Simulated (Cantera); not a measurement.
Charge: 1 mol Si3N4, a varied amount of O2, 3.1 mol N2, 0.44 mol H2O, at 0.0100 bar.

Equilibrium computed with Cantera from the NASA thermochemical tables; the gas is ideal and each condensed phase is pure. Candidate condensed phases: H2O, Si, SiO2, Si2N2O, Si3N4; 35 gas species. Mutual solubility and eutectic melting of coexisting phases are not modelled. The tables hold silica as quartz up to 1696 K and as liquid above; real silica turns to tridymite and cristobalite and melts near 1996 K. The numbers say what is thermodynamically allowed, not how fast it happens.

Task: What condenses at these points (T in K, n(O2) in mol): (1025, 0.55); (2025, 0.89); (1225, 0.083); (1825, 0.89); (1825, 0.032); (2025, 1.4)?

Result: 
```csv
T (K),n(O2) in mol,condensed phases,Si condensed (%)
1025,0.55,SiO2 + Si2N2O,100.0
2025,0.89,Si,24.3
1225,0.083,Si2N2O + Si3N4,100.0
1825,0.89,Si2N2O,51.9
1825,0.032,Si + Si2N2O,85.1
2025,1.4,SiO2,7.6
```
